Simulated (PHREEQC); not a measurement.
Part of a PHREEQC output (ion-association model, wateq4f.dat) (species under 1e-09 mol/kgw left out):

```
Initial solution 1.

-----------------------------Solution composition------------------------------

	Elements           Molality       Moles

	Mg                8.400e-02   8.400e-02
	Mn(2)             7.900e-02   7.900e-02
	S(6)              1.630e-01   1.630e-01

----------------------------Description of solution----------------------------

                                       pH  =   6.450      Charge balance
                                       pe  =   4.000
                        Activity of water  =   0.996
                 Ionic strength (mol/kgw)  =   3.103e-01
                       Mass of water (kg)  =   1.000e+00
                 Total alkalinity (eq/kg)  =  -1.700e-14
                       Temperature (°C)  =  25.00
                  Electrical balance (eq)  =  -1.040e-09
 Percent error, 100*(Cat-|An|)/(Cat+|An|)  =  -0.00
                               Iterations  =   8
                                  Total H  = 1.110124e+02
                                  Total O  = 5.615822e+01

----------------------------Distribution of species----------------------------

                                               Log       Log       Log    mole V
   Species          Molality    Activity  Molality  Activity     Gamma  cm³/mol

   H+              4.540e-07   3.546e-07    -6.343    -6.450    -0.107      0.00
   OH-             4.190e-08   2.812e-08    -7.378    -7.551    -0.173     (0)
   H2O             5.551e+01   9.959e-01     1.744    -0.002     0.000     18.07
Mg            8.400e-02
   MgSO4           4.769e-02   5.123e-02    -1.322    -1.291     0.031     (0)
   Mg+2            3.631e-02   1.137e-02    -1.440    -1.944    -0.504     (0)
   MgOH+           1.563e-07   1.159e-07    -6.806    -6.936    -0.130     (0)
Mn(2)         7.900e-02
   Mn+2            4.127e-02   1.186e-02    -1.384    -1.926    -0.542     (0)
   MnSO4           3.773e-02   4.053e-02    -1.423    -1.392     0.031     (0)
   MnOH+           1.204e-06   8.559e-07    -5.919    -6.068    -0.148     (0)
S(6)          1.630e-01
   SO4-2           7.757e-02   1.922e-02    -1.110    -1.716    -0.606     (0)
   MgSO4           4.769e-02   5.123e-02    -1.322    -1.291     0.031     (0)
   MnSO4           3.773e-02   4.053e-02    -1.423    -1.392     0.031     (0)
   HSO4-           9.487e-07   6.627e-07    -6.023    -6.179    -0.156     (0)

------------------------------Saturation indices-------------------------------

  Phase               SI** log IAP   log K(298 K,   1 atm)

  Birnessite      -11.73     31.87   43.60  MnO2
  Brucite          -5.89     10.95   16.84  Mg(OH)2
  Epsomite         -1.53     -3.67   -2.14  MgSO4:7H2O
  H2(g)           -20.90    -24.05   -3.15  H2
  H2O(g)           -1.51     -0.00    1.51  H2O
  Hausmannite      -7.21     53.82   61.03  Mn3O4
  Manganite        -3.92     21.42   25.34  MnOOH
  MnSO4            -6.31     -3.64    2.67  MnSO4
  Nsutite         -10.69     31.87   42.56  MnO2
  O2(g)           -41.39    -44.28   -2.89  O2
  Pyrochroite      -4.23     10.97   15.20  Mn(OH)2
  Pyrolusite       -9.51     31.87   41.38  MnO2

**For a gas, SI = log10(fugacity). Fugacity = pressure * phi / 1 atm.
  For ideal gases, phi = 1.
```

### Question
What share of the Mn does its main species hold, and what mean charge does dissolved Mn carry?

### Answer
Mn+2 holds 52 % of the Mn; over all its species the charge per Mn is 1.04.

Precipitation was switched off in this run. Species that the database lacks are ignored. Rows of some solids may be left out of the saturation table. The pe isn't typed and stays at its default of 4, so the indices of metals, sulfur and redox gases mean little.
